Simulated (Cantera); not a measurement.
# Si + Br2 + N2 (silicon etching in halogen gases)

Input: 1 mol Si, 2.3 mol Br2, 8.4 mol N2, at 13.3 mbar.

Cantera equilibrium calculation (NASA polynomials, part measured and part estimated; ideal gas, pure solids and liquids). Candidate condensed phases: Br2, Si, Si3N4; 13 gas species. The tables' values for SiBr3, SiBr are old estimates; treat these amounts as uncertain. Rates play no part.

From 748 K to 1648 K nothing is condensed. The main Si-bearing gas is SiBr4 at 748 K and SiBr2 at 1648 K.

| T (K) | x N2 | x Br | x SiBr4 | x SiBr2 | x Br2 | x SiBr3 |
|---|---|---|---|---|---|---|
| 748 | 0.866 | 0.000166 | 0.103 | <1e-12 | 0.0308 | 3.86e-11 |
| 823 | 0.866 | 0.000692 | 0.103 | <1e-12 | 0.0306 | 1.07e-9 |
| 898 | 0.865 | 0.00225 | 0.103 | 1.69e-12 | 0.0298 | 1.72e-8 |
| 973 | 0.863 | 0.00597 | 0.103 | 9.86e-11 | 0.0278 | 1.82e-7 |
| 1048 | 0.860 | 0.0132 | 0.102 | 3.47e-9 | 0.0241 | 1.43e-6 |
| 1123 | 0.855 | 0.0245 | 0.102 | 8.74e-8 | 0.0183 | 9.17e-6 |
| 1198 | 0.850 | 0.0376 | 0.101 | 1.82e-6 | 0.0116 | 5.16e-5 |
| 1273 | 0.845 | 0.0487 | 0.100 | 3.36e-5 | 0.00601 | 0.000267 |
| 1348 | 0.841 | 0.0566 | 0.0983 | 0.000517 | 0.00287 | 0.00123 |
| 1423 | 0.830 | 0.0696 | 0.0899 | 0.00479 | 0.00171 | 0.00415 |
| 1498 | 0.801 | 0.102 | 0.0674 | 0.0196 | 0.00157 | 0.00834 |
| 1573 | 0.758 | 0.150 | 0.0358 | 0.0442 | 0.00159 | 0.0103 |
| 1648 | 0.723 | 0.190 | 0.0115 | 0.0665 | 0.00128 | 0.00802 |
x: gas mole fraction; nothing condenses.
